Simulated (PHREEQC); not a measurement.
## Reverse-osmosis permeate: speciation

Model water analysis in mmol/kgw, 25 °C, pH 6.54, pe 9.9:

```json
[
 {"constituent": "Na", "mmol/kgw": "0.228"},
 {"constituent": "K", "mmol/kgw": "0.0698"},
 {"constituent": "Ca", "mmol/kgw": "0.272"},
 {"constituent": "Mg", "mmol/kgw": "0.0192"},
 {"constituent": "Cl", "mmol/kgw": "0.278"},
 {"constituent": "S(6)", "mmol/kgw": "0.106"},
 {"constituent": "Alkalinity (meq/kgw)", "mmol/kgw": "0.419"},
 {"constituent": "Zn", "mmol/kgw": "0.00904"},
 {"constituent": "N(5)", "mmol/kgw": "0.0245"},
 {"constituent": "Cu(2)", "mmol/kgw": "0.00108"},
 {"constituent": "O(0) (counted as O atoms)", "mmol/kgw": "0.000644"},
 {"constituent": "Sr", "mmol/kgw": "0.0115"}
]
```

Valence states are taken as typed.

The numbers come from PHREEQC with the ion-association model, wateq4f.dat.

**Question.** Give the saturation index SI = log(IAP/K) of Atacamite (Cu2(OH)3Cl), ZnCO3:H2O (ZnCO3:H2O), Zn(OH)2-a (Zn(OH)2), Magnesite (MgCO3), Antlerite (Cu3(OH)4SO4), Gypsum (CaSO4:2H2O), Malachite (Cu2(OH)2CO3), before anything precipitates. Which could form?

**Answer.** Atacamite -3.84; ZnCO3:H2O -2.07; Zn(OH)2-a -4.52; Magnesite -3.95; Antlerite -5.02; Gypsum -3.13; Malachite -1.48. All of them are undersaturated. (pH 6.54.)

The database's constant for dissolved Cu(OH)2 is higher than later reviews accept.

A positive SI says that a solid can form, not how fast.
